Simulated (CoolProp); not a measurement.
The numbers come from the reference Helmholtz-energy equation of state, Akasaka 2012 in CoolProp.

Task: For CF3OCH3 (HFE-143m), give the phase and the density (kg/m³), cp (kJ/(kg K)), expansivity (1/kK), fugacity coefficient at 8.75 °C and 2.04 bar; 32.15 °C and 2.04 bar.

Result: 
- 8.75 °C and 2.04 bar: gas; density 9.29, cp 0.948, expansivity 4.49, fugacity coefficient 0.940
- 32.15 °C and 2.04 bar: gas; density 8.43, cp 0.969, expansivity 3.88, fugacity coefficient 0.956
